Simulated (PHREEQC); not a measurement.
Consider water at 25 °C with 0.0032 mol HF, 0.004 mol NaF, 0.045 mol H2SiF6 and 0.0013 mol HCl per kg of water. Closed to the air; pH follows from the charge balance.

Computed with PHREEQC (ion-association model, wateq4f.dat).

### Question
Give the saturation index SI = log(IAP/K) of SiO2(a) (SiO2), Chalcedony (SiO2), Quartz (SiO2), before anything precipitates. Which could form?

### Answer
SiO2(a) -0.55; Chalcedony +0.29; Quartz +0.72. Supersaturated: Chalcedony, Quartz. (pH 1.15.)

SiF6-2 is the database's only silicon fluoride.
